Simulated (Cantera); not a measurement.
An isothermal, constant-pressure homogeneous reactor starts with 0.191 % CH₂O, 2.73 % O₂, 91.1 % N₂, 5.92 % H₂, at 1525 K and 0.493 atm.

Computed with Cantera and GRI-Mech 3.0 (53 species, 325 reactions). The temperature is held fixed by assumption; the heat of reaction is taken as removed at once.

One state of this run: x CH₂O = 6.43e-12; x O₂ = 0.00427; x CO₂ = 0.00102; x CH₄ = <1e-12; x H₂O₂ = 1.77e-7. x: mole fraction; the columns are a selection and need not sum to one.

Question: Which value of t (s) does it belong to?
A. 0.000629
B. 0.111
C. 0.00499
D. 1.00e-5

Answer: A, 0.000629
